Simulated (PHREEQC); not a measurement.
PHREEQC input (ion-association model, wateq4f.dat):

```
SOLUTION 1
  temp 64
  units mol/kgw
  pH 7 charge
  S(6) 0.0356
  Ni 0.035
  Cl 0.00029
  Na 0.00029
END
```

Output (species under 1e-08 mol/kgw left out):

```
Initial solution 1.

-----------------------------Solution composition------------------------------

	Elements           Molality       Moles

	Cl                2.900e-04   2.900e-04
	Na                2.900e-04   2.900e-04
	Ni                3.500e-02   3.500e-02
	S(6)              3.560e-02   3.560e-02

----------------------------Description of solution----------------------------

                                       pH  =   3.488      Charge balance
                                       pe  =   4.000
                        Activity of water  =   0.999
                 Ionic strength (mol/kgw)  =   8.238e-02
                       Mass of water (kg)  =   1.000e+00
                 Total alkalinity (eq/kg)  =  -1.200e-03
                       Temperature (°C)  =  64.00
                  Electrical balance (eq)  =  -2.380e-15
 Percent error, 100*(Cat-|An|)/(Cat+|An|)  =  -0.00
                               Iterations  =   8
                                  Total H  = 1.110136e+02
                                  Total O  = 5.564862e+01

----------------------------Distribution of species----------------------------

                                               Log       Log       Log    mole V
   Species          Molality    Activity  Molality  Activity     Gamma  cm³/mol

   H+              3.955e-04   3.254e-04    -3.403    -3.488    -0.085      0.00
   H2O             5.551e+01   9.990e-01     1.744    -0.000     0.000     18.36
Cl            2.900e-04
   Cl-             2.847e-04   2.175e-04    -3.546    -3.663    -0.117     (0)
   NiCl+           5.262e-06   4.092e-06    -5.279    -5.388    -0.109     (0)
Na            2.900e-04
   Na+             2.771e-04   2.161e-04    -3.557    -3.665    -0.108     (0)
   NaSO4-          1.288e-05   1.014e-05    -4.890    -4.994    -0.104     (0)
Ni            3.500e-02
   Ni+2            2.048e-02   7.490e-03    -1.689    -2.125    -0.437     (0)
   NiSO4           1.450e-02   1.478e-02    -1.839    -1.830     0.008     (0)
   Ni(SO4)2-2      1.213e-05   4.438e-06    -4.916    -5.353    -0.437     (0)
   NiCl+           5.262e-06   4.092e-06    -5.279    -5.388    -0.109     (0)
   NiOH+           4.612e-08   3.587e-08    -7.336    -7.445    -0.109     (0)
S(6)          3.560e-02
   SO4-2           2.025e-02   7.522e-03    -1.693    -2.124    -0.430     (0)
   NiSO4           1.450e-02   1.478e-02    -1.839    -1.830     0.008     (0)
   HSO4-           8.046e-04   6.241e-04    -3.094    -3.205    -0.110     (0)
   NaSO4-          1.288e-05   1.014e-05    -4.890    -4.994    -0.104     (0)
   Ni(SO4)2-2      1.213e-05   4.438e-06    -4.916    -5.353    -0.437     (0)

------------------------------Saturation indices-------------------------------

  Phase               SI** log IAP   log K(337 K,   1 atm)

  Bunsenite        -5.57      4.85   10.42  NiO
  H2(g)           -14.98    -18.27   -3.30  H2
  H2O(g)           -0.62     -0.00    0.62  H2O
  Halite           -8.99     -7.33    1.66  NaCl
  Mirabilite       -9.95     -9.46    0.50  Na2SO4:10H2O
  Morenosite       -2.14     -4.25   -2.11  NiSO4:7H2O
  Ni(OH)2          -8.53      4.85   13.38  Ni(OH)2
  Ni4(OH)6SO4     -21.70     10.30   32.00  Ni4(OH)6SO4
  O2(g)           -41.63    -44.70   -3.08  O2
  Retgersite       -2.30     -4.25   -1.95  NiSO4:6H2O
  Thenardite       -9.23     -9.45   -0.23  Na2SO4

**For a gas, SI = log10(fugacity). Fugacity = pressure * phi / 1 atm.
  For ideal gases, phi = 1.
```

Precipitation was switched off in this run. Away from 25 °C the constants follow the database's enthalpies or fits; those with neither stay at their 25 °C values. Rows of some solids may be left out of the saturation table. The pe isn't typed and stays at its default of 4, so the indices of metals, sulfur and redox gases mean little. Solids whose constants lack an enthalpy keep their 25 °C log K in the table.
